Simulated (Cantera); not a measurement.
What does this Cantera script print?

```python
import numpy as np
import cantera as ct

gas = ct.Solution("gri30.yaml")
gas.TPX = 1450, 260000, {'CH4': 1, 'CO': 0.74, 'O2': 1.58, 'N2': 5.94}
reactor = ct.IdealGasReactor(gas, energy="on", clone=False)
net = ct.ReactorNet([reactor])
net.rtol, net.atol = 1e-08, 1e-16
show = ['CH4', 'CO', 'O2', 'CH2O', 'CH2CO', 'H2O2', 'NO2']
times = np.geomspace(2e-06, 0.1, 16)

steps = ct.SolutionArray(gas, extra=["t"])
rows = []
print(f"{'t/s':>10s}{'T/K':>9s}{'P/Pa':>11s}" + "".join(f"{s:>11s}" for s in show))
for t in times:
    while net.time < t:
        t_next = net.step()
        steps.append(gas.state, t=t_next)
    rows.append([np.interp(t, steps.t, y) for y in (steps.T, steps.P, *steps(*show).X.T)])
    print(f"{t:10.3e}{rows[-1][0]:9.1f}{rows[-1][1]:11.4g}" + "".join(f"{x:11.3e}" for x in rows[-1][2:]))
rate = np.gradient(steps.T, steps.t)
print("integrator steps:", len(steps.t))
if steps.T.max() > steps.T[0] + 200:
    print(f"time of steepest temperature rise: {steps.t[rate.argmax()]:.4e} s")
gas.TPX = 1450, 260000, {'CH4': 1, 'CO': 0.74, 'O2': 1.58, 'N2': 5.94}
gas.equilibrate("UV")
print(f"equilibrium (UV): T = {gas.T:.1f} K  " + "  ".join(f"{s} {gas[s].X[0]:.3e}" for s in show))
```

Result:

```
       t/s      T/K       P/Pa        CH4         CO         O2       CH2O      CH2CO       H2O2        NO2
 2.000e-06   1450.0    2.6e+05  1.080e-01  7.991e-02  1.706e-01  5.216e-09  1.809e-12  2.324e-09  1.282e-21
 4.114e-06   1450.0    2.6e+05  1.080e-01  7.991e-02  1.706e-01  2.443e-08  8.334e-12  7.894e-09  1.174e-20
 8.464e-06   1450.0    2.6e+05  1.080e-01  7.991e-02  1.706e-01  1.144e-07  3.840e-11  2.197e-08  9.772e-20
 1.741e-05   1450.0    2.6e+05  1.080e-01  7.991e-02  1.706e-01  5.522e-07  1.820e-10  4.475e-08  7.460e-19
 3.582e-05   1450.0    2.6e+05  1.080e-01  7.991e-02  1.706e-01  2.739e-06  8.947e-10  6.345e-08  5.228e-18
 7.368e-05   1450.1    2.6e+05  1.079e-01  7.990e-02  1.706e-01  1.357e-05  4.517e-09  7.547e-08  3.702e-17
 1.516e-04   1450.6  2.601e+05  1.078e-01  7.989e-02  1.705e-01  6.233e-05  2.321e-08  1.097e-07  3.377e-16
 3.118e-04   1452.9  2.605e+05  1.074e-01  7.986e-02  1.703e-01  2.256e-04  1.310e-07  2.211e-07  4.318e-15
 6.414e-04   1463.1  2.623e+05  1.057e-01  7.986e-02  1.692e-01  6.808e-04  1.296e-06  6.327e-07  7.422e-14
 1.320e-03   3001.6  5.749e+05  1.639e-12  1.246e-01  3.323e-03  1.346e-08  3.626e-14  3.393e-07  3.044e-07
 2.714e-03   2989.1  5.727e+05  1.806e-12  1.253e-01  2.918e-03  1.377e-08  3.811e-14  3.104e-07  7.969e-07
 5.584e-03   2989.1  5.727e+05  1.806e-12  1.253e-01  2.918e-03  1.377e-08  3.811e-14  3.104e-07  7.969e-07
 1.149e-02   2989.1  5.727e+05  1.806e-12  1.253e-01  2.918e-03  1.377e-08  3.811e-14  3.104e-07  7.969e-07
 2.363e-02   2989.1  5.727e+05  1.806e-12  1.253e-01  2.918e-03  1.377e-08  3.811e-14  3.104e-07  7.969e-07
 4.861e-02   2989.1  5.727e+05  1.806e-12  1.253e-01  2.918e-03  1.377e-08  3.811e-14  3.104e-07  7.969e-07
 1.000e-01   2989.1  5.727e+05  1.806e-12  1.253e-01  2.918e-03  1.377e-08  3.811e-14  3.104e-07  7.969e-07
integrator steps: 2089
time of steepest temperature rise: 1.2664e-03 s
equilibrium (UV): T = 2989.1 K  CH4 2.158e-12  CO 1.253e-01  O2 2.918e-03  CH2O 1.377e-08  CH2CO 4.062e-14  H2O2 3.104e-07  NO2 7.969e-07
```

Detailed kinetics in Cantera: GRI-Mech 3.0 (53 species, 325 reactions). Above 3000 K some thermodynamic fits are extrapolated.
